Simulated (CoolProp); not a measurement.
The fluid at 218.83 K and 2.98 MPa flows at 9.8 m/s in a round tube of 6 mm bore and 1.5 µm roughness, fully developed (64/Re and Nu = 3.66 if laminar; Colebrook and Gnielinski if turbulent). The same conditions are run with several fluids, on thermodynamics alone (safety and materials aside).

The numbers come from the reference Helmholtz-energy equation of state of each fluid (R1234ze(E): Thol 2016; R123: Younglove 1994; isobutane: Bücker 2006; methanol: de Reuck 1993; R227EA: Lemmon 2016) in CoolProp.

Q: Rank R1234ze(E), R123, isobutane, methanol, R227EA by Reynolds number, highest first.

A: R1234ze(E) (140000), R227EA (133000), isobutane (90800), R123 (75500), methanol (19700)

```
fluid       Darcy friction factor  pressure drop (Pa/m)  heat-transfer coefficient (W/(m² K))  mass flow (kg/h)
----------  ---------------------  --------------------  ------------------------------------  ----------------
R1234ze(E)                 0.0183                203000                                 14800              1390
R123                       0.0202                267000                                 10200              1650
isobutane                  0.0195                100000                                 11700               640
methanol                   0.0265                183000                                  8750               861
R227EA                     0.0184                247000                                 12200              1670
```

Transport values come from each fluid's own correlations; those of R1234ze(E), R227EA are estimates that may be off by 10 % or more.
